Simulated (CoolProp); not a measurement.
The fluid at 440.59 K and 1.92 MPa expands adiabatically to 0.171 MPa with isentropic efficiency 0.7. The same conditions are run with several fluids, on thermodynamics alone (safety and materials aside).

Computed with CoolProp (reference Helmholtz-energy equation of state of each fluid (propyne: Polt 1992; trans-2-butene: Lemmon 2005; R13: Platzer 1990; sulfur dioxide: Gao 2016; R1123: Akasaka 2020)). The equations of Platzer and Polt are older, rougher fits.

```tsv
fluid	work (kJ/kg)	final temperature (K)	final density (kg/m³)
propyne	127	357.1	2.34
trans-2-butene	91.3	377.1	3.13
R13	50.7	365.3	5.93
sulfur dioxide	71.8	313.0	4.31
R1123	64.5	367.5	4.63
```
